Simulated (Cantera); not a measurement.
## Stirred combustor or abatement burner

A perfectly stirred reactor is fed with C2H6 : O2 : N2 : H2 = 1 : 2.92 : 11 : 0.052 (molar parts), at 3.20 bar; it is adiabatic with a 575 K inlet, and is followed from long to short residence time, starting on the burning branch (τ in s: 0.091, 0.042, 0.019, 0.009, 0.0042, 0.0019, 0.00089, 0.00041, 0.00019, 8.8e-05, 4.1e-05, 1.9e-05).

Cantera simulation using GRI-Mech 3.0 (53 species, 325 reactions); the numbers are that mechanism's predictions, not measurements.

```
τ (s)    T (K)    x C2H6      x O2    x HO2  x CH2CO    x C2H2     x H2    x HCN
-------  -----  --------  --------  -------  -------  --------  -------  -------
0.091     2369   8.45e-8  0.000248  1.22e-7  4.37e-8   1.64e-6   0.0222  9.12e-7
0.042     2365   1.79e-7  0.000323  1.62e-7  8.97e-8   3.07e-6   0.0223  1.66e-6
0.019     2359   3.80e-7  0.000464  2.41e-7  1.81e-7   5.40e-6   0.0224  2.81e-6
0.0090    2349   7.60e-7  0.000692  3.80e-7  3.37e-7   8.53e-6   0.0226  4.22e-6
0.0042    2336   1.52e-6   0.00107  6.22e-7  6.16e-7   1.28e-5   0.0229  5.94e-6
0.0019    2316   3.08e-6   0.00167  1.03e-6  1.13e-6   1.87e-5   0.0233  8.01e-6
0.00089   2292   6.03e-6   0.00252  1.64e-6  2.05e-6   2.62e-5   0.0239  1.03e-5
0.00041   2261   1.20e-5   0.00372  2.54e-6  3.85e-6   3.73e-5   0.0246  1.31e-5
0.00019   2225   2.44e-5   0.00540  3.89e-6  7.51e-6   5.56e-5   0.0254  1.70e-5
8.8e-5    2182   5.20e-5   0.00792  6.14e-6  1.56e-5   9.22e-5   0.0263  2.31e-5
4.1e-5    2125  0.000126    0.0126  1.14e-5  3.75e-5  0.000192   0.0272  3.38e-5
1.9e-5     575    0.0668     0.195   <1e-12   <1e-12    <1e-12  0.00347   <1e-12
```
x: mole fraction; the columns are a selection and need not sum to one.
